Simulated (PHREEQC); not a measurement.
NaOH is added in steps, without added water, to 1 kg of water holding 0.1 mol/kgw HNO3, 0.0058 mol/kgw Fe(NO3)3 and 3.8e-05 mol/kgw CO2, at 23 °C. Oxygen is held at 0.21 atm. CO2 from the air is kept out. The run lets Goethite, Nahcolite, Natron precipitate or redissolve, and no other solid.

Base run: PHREEQC, ion-association model, wateq4f.dat. Each further column changes one thing. The table gives Fe+3 (mol/kgw).

| NaOH added (mol) | base | 0.0021 mol/kgw CsOH added | Fe(NO3)3 from 0.0058 to 0.00058 mol/kgw | temperature from 23 to 35 °C | no solid may form |
|---|---|---|---|---|---|
| 0 | 0.000609 | 0.000578 | 0.000384 | 0.000245 | 0.00560 |
| 0.015 | 0.000408 | 0.000384 | 0.000240 | 0.000163 | … |
| 0.03 | 0.000256 | 0.000238 | 0.000136 | 0.000102 | 0.00551 |
| 0.045 | 0.000146 | … | … | 5.80e-5 | 0.00543 |
| 0.06 | 7.33e-5 | 6.56e-5 | 2.71e-5 | … | … |
| 0.075 | 2.97e-5 | … | 7.15e-6 | 1.17e-5 | 0.00498 |
| 0.09 | 8.03e-6 | 6.32e-6 | 6.05e-7 | 3.15e-6 | … |
| 0.105 | 7.45e-7 | 4.27e-7 | 0 | 2.92e-7 | 0.000577 |
| 0.12 | 0 | 0 | 0 | 0 | 0 |

**Question.** Complete the blanks.

**Answer.** 
- 0.015, no solid may form: 0.00557
- 0.045, 0.0021 mol/kgw CsOH added: 0.000134
- 0.045, Fe(NO3)3 from 0.0058 to 0.00058 mol/kgw: 6.78e-5
- 0.06, temperature from 23 to 35 °C: 2.89e-5
- 0.06, no solid may form: 0.00529
- 0.075, 0.0021 mol/kgw CsOH added: 2.55e-5
- 0.09, no solid may form: 0.00404

 In at least one series the solution becomes supersaturated in solids that the run did not let form, among them Goethite.
